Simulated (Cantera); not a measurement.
A freely propagating, adiabatic, planar premixed flame of C2H4 : O2 : N2 = 1 : 4.17 : 15.7 (molar parts), unburnt at 548 K and 1.10 bar; mixture-averaged transport, grid criteria slope 0.08 and curve 0.16, no radiation.

Computed with Cantera and GRI-Mech 3.0 (53 species, 325 reactions). GRI-Mech 3.0 was tuned for natural gas; its chemistry of ethylene as a main component is partial and can be far from experiment. Burning velocities carry a grid error of a few per cent, more on coarse grids.

Task: What does this change do: O2 4.17 to 5.3 parts?

Result: 
```tsv
quantity	before	after
laminar burning velocity	156 cm/s	151 cm/s
thermal thickness	0.260 mm	0.254 mm
peak x(CH2CO)	0.00207	0.00202
peak x(O)	0.00850	0.00926
peak x(HCO)	7.97e-5	6.37e-5
peak x(CO)	0.0581	0.0535
```
